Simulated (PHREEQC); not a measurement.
Synthetic water in mg/kgw, 15 °C, pH 3.81, pe 11.4:

```
constituent  mg/kgw
-----------  ------
Na             54.2
K              3.31
Ca             70.1
Mg             28.9
Cl             36.6
S(6) as SO4     503
Ba            0.316
Fe(3)          1.12
Al             32.7
Pb            0.218
```

Cl is adjusted to close the charge balance.
Valence states are taken as typed.

Equilibrium calculation in PHREEQC: ion-association model, phreeqc.dat.

Precipitation was switched off in this run.

Question: What ionic strength does the model give?

Answer: ionic strength 0.0161 mol/kgw.

Question: In which forms is Ba present?

Answer: Ba+2 59 %, BaSO4 41 % of the Ba.

Saturation is exceeded, for instance for Barite, Jarosite-K; the values hold only as long as no solid forms. Complexes and solids missing from the database can't appear.
